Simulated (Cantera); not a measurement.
Cantera with NASA thermochemical tables; ideal gases at 1 bar, condensed phases pure. Values are per mole of reaction as written; species without (g) are pure solids or liquids, kept so even where they would boil at 1 bar.

Question: Between 300 and 1773 K, where is each reaction favourable under standard conditions?
- N(g) + Cr ⇌ CrN
- 3 H₂(g) + 2 CrN ⇌ 2 Cr + 2 NH₃(g)

Answer: 
- N(g) + Cr ⇌ CrN: ΔG° is -548 kJ at 300 K and -346 kJ at 1773 K; it stays negative (K > 1). ΔH° is -592 kJ and ΔS° -139 J/K at 1773 K.
- 3 H₂(g) + 2 CrN ⇌ 2 Cr + 2 NH₃(g): ΔG° is 153 kJ at 300 K and 275 kJ at 1773 K; it stays positive (K < 1). ΔH° is 113 kJ and ΔS° -91 J/K at 1773 K.
